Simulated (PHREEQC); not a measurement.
Predominance of As at 10 °C: total As 0.0008 mol/kgw, in an inert sodium salt; pH is set by adding NaOH or an inert acid, and the ionic strength runs from 0.0034 to 0.13 mol/kgw over the map. No CO2 enters from the air. The second axis is pe, inside the stability field of water, with full redox equilibrium. The run lets Arsenolite, As_native precipitate or redissolve, and no other solid.  Each point names the form that holds most of the As.

Model: ion-association model, wateq4f.dat, run in PHREEQC.

**Question.** Which form predominates at each of these points? (1) pH 1, pe 17 (Eh 0.96 V); (2) pH 1, pe 4 (Eh 0.22 V); (3) pH 13, pe 3 (Eh 0.17 V); (4) pH 4, pe 11 (Eh 0.62 V); (5) pH 9, pe 0 (Eh 0.00 V); (6) pH 7, pe -5 (Eh -0.28 V); (7) pH 9, pe 8 (Eh 0.45 V).

**Answer.** (1) H3AsO4 (aq); (2) H3AsO3 (aq); (3) AsO4-3; (4) H2AsO4-; (5) HAsO4-2; (6) As_native (solid); (7) HAsO4-2.

Phases and species missing from the database can't appear, and slow reactions may keep a real system off this map. Away from 25 °C the constants follow the database's enthalpies or fits; those with neither stay at their 25 °C values.
